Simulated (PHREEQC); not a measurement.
**Reverse-osmosis reject: speciation**

Synthetic water in mg/L, 20 °C, pH 8.08, pe 0.5: Na 1620; K 40; Ca 118; Mg 415; Cl 3930; S(6) as SO4 195; Alkalinity as HCO3 98.4; Si as SiO2 2.39; Fe(2) 0.858; Ba 2.75.

Valence states are taken as typed.

Model: ion-association model, phreeqc.dat, run in PHREEQC.

This is a speciation only: nothing precipitates in the calculation.

Predict the specific conductance, charge-balance error.

specific conductance 10200 µS/cm; charge-balance error -2.2 %.

In which forms is Fe present?

Fe+2 84 %, FeCl+ 4.7 %, FeHCO3+ 4.3 %, FeCO3 3.8 %, FeSO4 2.1 %, FeOH+ 1.1 % of the Fe.

Saturation is exceeded, for instance for Barite, Siderite; the values hold only as long as no solid forms.
